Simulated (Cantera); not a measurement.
A perfectly stirred reactor is fed with CH4 : H2O = 1 : 4.5 (molar parts), at 0.570 bar; it is held at 1750 K, and followed from long to short residence time.

Detailed kinetics in Cantera: GRI-Mech 3.0 (53 species, 325 reactions).

x: mole fraction; the columns are a selection and need not sum to one.

| τ (s) | x CH4 | x H2O | x CH2O | x CH3 | x H2O2 | x O | x C2H4 |
|---|---|---|---|---|---|---|---|
| 8.4 | 0.00391 | 0.447 | 3.20e-7 | 3.72e-5 | 1.12e-11 | 4.49e-9 | 6.90e-6 |
| 2.4 | 0.00852 | 0.463 | 7.53e-7 | 8.26e-5 | 1.24e-11 | 4.58e-9 | 3.12e-5 |
| 0.70 | 0.0160 | 0.499 | 1.71e-6 | 0.000161 | 1.56e-11 | 4.66e-9 | 9.83e-5 |
| 0.20 | ___ | ___ | ___ | ___ | 2.25e-11 | 4.77e-9 | ___ |
| 0.058 | ___ | ___ | ___ | ___ | 3.41e-11 | 5.11e-9 | ___ |
| 0.017 | 0.0667 | 0.703 | 1.95e-5 | 0.000825 | 4.75e-11 | 5.89e-9 | 0.000985 |
| 0.0048 | 0.101 | 0.754 | 3.83e-5 | 0.00130 | 5.95e-11 | 7.64e-9 | 0.00228 |
| 0.0014 | 0.138 | 0.789 | 6.14e-5 | 0.00179 | 6.78e-11 | 1.05e-8 | 0.00393 |

Task: What belongs in the gaps?

Result: 
- 0.20, x CH4: 0.0272
- 0.20, x H2O: 0.561
- 0.20, x CH2O: 3.97e-6
- 0.20, x CH3: 0.000293
- 0.20, x C2H4: 0.000231
- 0.058, x CH4: 0.0430
- 0.058, x H2O: 0.636
- 0.058, x CH2O: 9.08e-6
- 0.058, x CH3: 0.000501
- 0.058, x C2H4: 0.000460
